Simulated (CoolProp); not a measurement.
A single-stage vapour-compression cycle with the fluid: evaporating at 321.15 K (dew point), condensing at 367.15 K (bubble point), superheat 8 K, subcooling 5 K, compressor efficiency 0.75, no pressure losses. The same conditions are run with several fluids, on thermodynamics alone (safety and materials aside).

Values from CoolProp's reference Helmholtz-energy equation of state of each fluid (dimethyl ether: Wu 2011; sulfur dioxide: Gao 2016; R236FA: Pan 2012; n-perfluorobutane: Gao 2022; 1-butene: Lemmon 2005; R1234ze(Z): Akasaka 2019).

```
fluid              cooling COP  pressure ratio  discharge temperature (K)  refrigerating effect (kJ/kg)  volumetric capacity (kJ/m³)
-----------------  -----------  --------------  -------------------------  ----------------------------  ---------------------------
dimethyl ether            3.99            2.70                      389.0                           264                         5770
sulfur dioxide            4.32            3.08                      435.1                           276                         5710
R236FA                    3.74            3.09                      371.3                          82.6                         2930
n-perfluorobutane         2.82            2.97                      367.2                          34.6                         1860
1-butene                  4.14            2.81                      377.3                           241                         3180
R1234ze(Z)                4.25            3.21                      379.0                           140                         2420
```

The compression ends wet for: n-perfluorobutane.
